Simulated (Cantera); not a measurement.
An adiabatic, constant-pressure homogeneous reactor starts with CH4 : O2 : N2 = 1 : 4.26 : 16 (molar parts), equivalence ratio 0.47, at 1675 K and 630000 Pa.

Computed with Cantera and GRI-Mech 3.0 (53 species, 325 reactions).

x: mole fraction; the columns are a selection and need not sum to one.

```csv
t (s),T (K),x CH4,x O2,x C2H4,x CH2O,x H2O2
1.00e-6,1675,0.0470,0.200,1.72e-10,2.15e-7,1.77e-8
2.39e-6,1675,0.0470,0.200,3.87e-9,1.45e-6,5.10e-8
5.72e-6,1675,0.0470,0.200,8.67e-8,1.05e-5,1.26e-7
1.37e-5,1675,0.0467,0.200,?,?,?
3.27e-5,1687,0.0437,0.198,0.000148,0.00105,2.39e-6
7.82e-5,2550,<1e-12,0.104,<1e-12,9.06e-12,5.29e-7
0.000187,2564,<1e-12,0.104,<1e-12,6.26e-12,5.74e-7
0.000447,2562,<1e-12,0.103,<1e-12,6.17e-12,5.70e-7
0.00107,2557,<1e-12,0.102,<1e-12,5.99e-12,5.62e-7
0.00256,2549,<1e-12,0.0997,<1e-12,5.68e-12,5.48e-7
0.00612,2541,<1e-12,0.0973,<1e-12,5.37e-12,5.33e-7
0.0146,2537,<1e-12,0.0964,<1e-12,5.25e-12,5.27e-7
0.0350,2537,<1e-12,0.0964,<1e-12,5.25e-12,5.27e-7
0.0836,2537,<1e-12,0.0964,<1e-12,5.25e-12,5.27e-7
0.200,2537,<1e-12,0.0964,<1e-12,5.25e-12,5.27e-7
```

### Question
Some entries are withheld; supply them.

### Answer

- 1.37e-5, x C2H4: 2.67e-6
- 1.37e-5, x CH2O: 9.27e-5
- 1.37e-5, x H2O2: 3.01e-7
